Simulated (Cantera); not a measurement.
Feed: 1 mol CHF3, 0.01 mol HCl, at 975 °C and 36.0 Pa.

These are equilibrium values from Cantera (NASA tables, ideal gas, pure condensed phases), not measurements of a reactor. Candidate condensed phases: C, C6H6, C7H8, C8H18; 118 gas species. Gases not in the tables: C2F6 and larger saturated fluorocarbons. Kinetics and transport are ignored.

Base state: HF 0.664, CF4 0.329, Cl 0.00372, HCl 0.00263, CClF3 8.53e-5, Cl2 8.51e-5, CF2 1.38e-5 (mole fractions); condensed: C(graphite).

**Question.** What changes in the equilibrium state with this change: CHF3 replaced by C2F6?

**Answer.** 
```csv
species,before,after
CF4,0.329,0.987
HF,0.664,0.00656
Cl,0.00372,0.00584
HCl,0.00263,3.09e-5
CClF3,8.53e-5,0.000305
Cl2,8.51e-5,0.000209
CF2,1.38e-5,2.39e-5
"C(graphite), mol",0.501,0.502
```
The feed counts by its element totals alone.
